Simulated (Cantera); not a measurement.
What does this Cantera script print?

```python
import numpy as np
import cantera as ct

gas = ct.Solution("gri30.yaml")
gas.TPX = 1525, 100000, {'C2H6': 0.0023, 'O2': 0.0034, 'N2': 2.5}
reactor = ct.IdealGasConstPressureReactor(gas, energy="off", clone=False)
net = ct.ReactorNet([reactor])
net.rtol, net.atol = 1e-08, 1e-18
show = ['C2H6', 'O2', 'CH4', 'HO2', 'C2H', 'H', 'C2H2']
times = np.geomspace(0.0002, 10, 13)

steps = ct.SolutionArray(gas, extra=["t"])
rows = []
print(f"{'t/s':>10s}{'T/K':>9s}{'P/Pa':>11s}" + "".join(f"{s:>11s}" for s in show))
for t in times:
    while net.time < t:
        t_next = net.step()
        steps.append(gas.state, t=t_next)
    rows.append([np.interp(t, steps.t, y) for y in (steps.T, steps.P, *steps(*show).X.T)])
    print(f"{t:10.3e}{rows[-1][0]:9.1f}{rows[-1][1]:11.4g}" + "".join(f"{x:11.3e}" for x in rows[-1][2:]))
rate = np.gradient(steps.T, steps.t)
print("integrator steps:", len(steps.t))
if steps.T.max() > steps.T[0] + 200:
    print(f"time of steepest temperature rise: {steps.t[rate.argmax()]:.4e} s")
gas.TPX = 1525, 100000, {'C2H6': 0.0023, 'O2': 0.0034, 'N2': 2.5}
gas.equilibrate("TP")
print(f"equilibrium (TP): T = {gas.T:.1f} K  " + "  ".join(f"{s} {gas[s].X[0]:.3e}" for s in show))
```

It prints:

```
       t/s      T/K       P/Pa       C2H6         O2        CH4        HO2        C2H          H       C2H2
 2.000e-04   1525.0      1e+05  6.476e-04  1.333e-03  2.269e-05  2.125e-07  6.140e-10  2.663e-05  4.305e-06
 4.927e-04   1525.0      1e+05  1.754e-04  1.197e-03  9.011e-05  3.361e-07  2.300e-08  5.104e-05  1.010e-04
 1.214e-03   1525.0      1e+05  1.224e-06  6.440e-04  7.461e-05  1.800e-07  1.184e-07  1.199e-04  3.448e-04
 2.991e-03   1525.0      1e+05  9.975e-08  9.481e-05  2.094e-05  2.070e-08  3.011e-08  9.619e-05  1.817e-04
 7.368e-03   1525.0      1e+05  6.217e-08  1.594e-05  1.540e-05  3.082e-09  7.022e-09  3.217e-05  1.457e-04
 1.815e-02   1525.0      1e+05  2.893e-08  5.619e-06  1.732e-05  7.988e-10  1.790e-09  8.657e-06  1.413e-04
 4.472e-02   1525.0      1e+05  8.139e-09  2.616e-06  1.905e-05  2.394e-10  6.626e-10  3.262e-06  1.399e-04
 1.102e-01   1525.0      1e+05  2.799e-09  1.143e-06  2.008e-05  6.919e-11  3.379e-10  1.684e-06  1.390e-04
 2.714e-01   1525.0      1e+05  1.469e-09  3.388e-07  2.077e-05  1.567e-11  2.283e-10  1.152e-06  1.382e-04
 6.687e-01   1525.0      1e+05  1.191e-09  3.192e-08  2.137e-05  1.342e-12  1.969e-10  1.010e-06  1.372e-04
 1.648e+00   1525.0      1e+05  1.224e-09  1.276e-10  2.231e-05  5.407e-15  1.890e-10  9.990e-07  1.355e-04
 4.059e+00   1525.0      1e+05  1.355e-09  1.446e-12  2.406e-05  1.208e-16  1.797e-10  1.001e-06  1.316e-04
 1.000e+01   1525.0      1e+05  1.569e-09  1.322e-12  2.651e-05  1.115e-16  1.651e-10  9.992e-07  1.235e-04
integrator steps: 1536
equilibrium (TP): T = 1525.0 K  C2H6 8.484e-27  O2 7.501e-13  CH4 6.853e-14  HO2 4.945e-17  C2H 1.441e-24  H 1.084e-06  C2H2 1.256e-18
```

Cantera simulation using GRI-Mech 3.0 (53 species, 325 reactions); the numbers are that mechanism's predictions, not measurements.
